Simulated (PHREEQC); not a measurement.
Part of a PHREEQC output (ion-association model, phreeqc.dat) (species under 1e-09 mol/kgw left out):

```
Initial solution 1.

-----------------------------Solution composition------------------------------

	Elements           Molality       Moles

	Cl                1.000e-04   1.000e-04
	K                 1.000e-04   1.000e-04
	S(6)              5.700e-05   5.700e-05

----------------------------Description of solution----------------------------

                                       pH  =   3.953      Charge balance
                                       pe  =   4.000
    Specific Conductance (µS/cm,  25°C)  = 62
                        Density (g/cm³)  =   0.99705
                               Volume (L)  =   1.00297
                        Activity of water  =   1.000
                 Ionic strength (mol/kgw)  =   2.698e-04
                       Mass of water (kg)  =   1.000e+00
                 Total alkalinity (eq/kg)  =  -1.140e-04
                       Temperature (°C)  =  25.00
                  Electrical balance (eq)  =   1.004e-13
 Percent error, 100*(Cat-|An|)/(Cat+|An|)  =   0.00
                               Iterations  =   8
                                  Total H  = 1.110125e+02
                                  Total O  = 5.550644e+01

----------------------------Distribution of species----------------------------

                                               Log       Log       Log    mole V
   Species          Molality    Activity  Molality  Activity     Gamma  cm³/mol

   H+              1.134e-04   1.114e-04    -3.945    -3.953    -0.008      0.00
   H2O             5.551e+01   1.000e+00     1.744    -0.000     0.000     18.07
Cl            1.000e-04
   Cl-             1.000e-04   9.813e-05    -4.000    -4.008    -0.008     18.06
K             1.000e-04
   K+              9.996e-05   9.809e-05    -4.000    -4.008    -0.008      8.99
   KSO4-           3.673e-08   3.605e-08    -7.435    -7.443    -0.008     34.09
S(6)          5.700e-05
   SO4-2           5.639e-05   5.230e-05    -4.249    -4.281    -0.033     14.45
   HSO4-           5.771e-07   5.663e-07    -6.239    -6.247    -0.008     40.26
   KSO4-           3.673e-08   3.605e-08    -7.435    -7.443    -0.008     34.09

------------------------------Saturation indices-------------------------------

  Phase               SI** log IAP   log K(298 K,   1 atm)

  H2(g)           -15.96    -19.06   -3.10  H2
  H2O(g)           -1.50     -0.00    1.50  H2O
  O2(g)           -51.37    -54.27   -2.89  O2
  Sylvite          -8.92     -8.02    0.90  KCl

**For a gas, SI = log10(fugacity). Fugacity = pressure * phi / 1 atm.
  For ideal gases, phi = 1.
```

Problem. What share of the S does its main species hold, and what mean charge does dissolved S carry?

Solution. SO4-2 holds 99 % of the S; over all its species the charge per S is -1.99.

Precipitation was switched off in this run. Rows of some solids may be left out of the saturation table. The pe isn't typed and stays at its default of 4, so the indices of metals, sulfur and redox gases mean little.
